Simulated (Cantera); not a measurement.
Standard-state values (1 bar) from the NASA 1993 polynomials, evaluated with Cantera. Values are per mole of reaction as written; species without (g) are pure solids or liquids, kept so even where they would boil at 1 bar.

Between 898 and 1898 K, where is each reaction favourable under standard conditions?
- 2 NO2(g) + Mg(g) + 3 MgF2 → 2 NF3(g) + 4 MgO


- 2 NO2(g) + Mg(g) + 3 MgF2 → 2 NF3(g) + 4 MgO: ΔG° is 647 kJ at 898 K and 873 kJ at 1898 K; it stays positive (K < 1). ΔH° is 295 kJ and ΔS° -304 J/K at 1898 K.
